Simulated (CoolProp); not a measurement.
The fluid at 298.15 K and 1.88 MPa flows at 1 m/s in a round tube of 6 mm bore and 0.25 µm roughness, fully developed (64/Re and Nu = 3.66 if laminar; Colebrook and Gnielinski if turbulent). The same conditions are run with several fluids, on thermodynamics alone (safety and materials aside).

The numbers come from the reference Helmholtz-energy equation of state of each fluid (C3F8 (R218): Lemmon 2006; n-heptane: Span 2003; R123: Younglove 1994; R1234ze(E): Thol 2016) in CoolProp.

### Question
Rank C3F8 (R218), n-heptane, R123, R1234ze(E) by Reynolds number, highest first.

### Answer
C3F8 (R218) (45900), R1234ze(E) (36300), R123 (20600), n-heptane (10300)

```csv
fluid,Darcy friction factor,pressure drop (Pa/m),heat-transfer coefficient (W/(m² K)),mass flow (kg/h)
C3F8 (R218),0.0214,2390,1930,136
n-heptane,0.0307,1740,1670,69.4
R123,0.0258,3160,1790,150
R1234ze(E),0.0226,2200,2340,119
```

Transport values come from each fluid's own correlations; those of C3F8 (R218), R1234ze(E) are estimates that may be off by 10 % or more.
